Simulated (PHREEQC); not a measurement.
Predominance of Al at 25 °C: total Al 2e-05 mol/kgw, in an inert sodium salt; pH is set by adding NaOH or an inert acid, and the ionic strength runs from 0.0011 to 0.13 mol/kgw over the map. No CO2 enters from the air. The second axis is log10 of total F in mol/kgw; Al is present as Al, under 0.21 atm of O2. Solids allowed: Gibbsite. Others were left out.  Each point names the form that holds most of the Al.

Computed with PHREEQC (ion-association model, wateq4f.dat).

```
log total F | pH from 1 to 9 in steps of 0.67
  -2.6 | d  d  c  c  c  c  c  c  c  c  a  a  a
  -3.1 | d  d  c  c  c  c  c  c  c  a  a  a  a
  -3.6 | e  d  d  d  c  c  c  c  a  a  a  a  a
  -4.1 | e  e  d  d  d  d  d  d  a  a  a  a  a
  -4.6 | b  e  e  e  e  e  d  a  a  a  a  a  a
  -5.1 | b  b  b  b  b  b  a  a  a  a  a  a  a
  -5.6 | b  b  b  b  b  b  a  a  a  a  a  a  a
  -6.1 | b  b  b  b  b  b  a  a  a  a  a  a  a
  -6.6 | b  b  b  b  b  b  a  a  a  a  a  a  a
  -7.1 | b  b  b  b  b  b  a  a  a  a  a  a  a
  -7.6 | b  b  b  b  b  b  a  a  a  a  a  a  a
  -8.1 | b  b  b  b  b  b  a  a  a  a  a  a  a
  -8.6 | b  b  b  b  b  b  a  a  a  a  a  a  a
```

Key: a = Gibbsite (solid), b = Al+3, c = AlF3 (aq), d = AlF2+, e = AlF+2.

Phases and species missing from the database can't appear, and slow reactions may keep a real system off this map. Fluoro complexes past AlF4- and FeF3 are missing from the database.
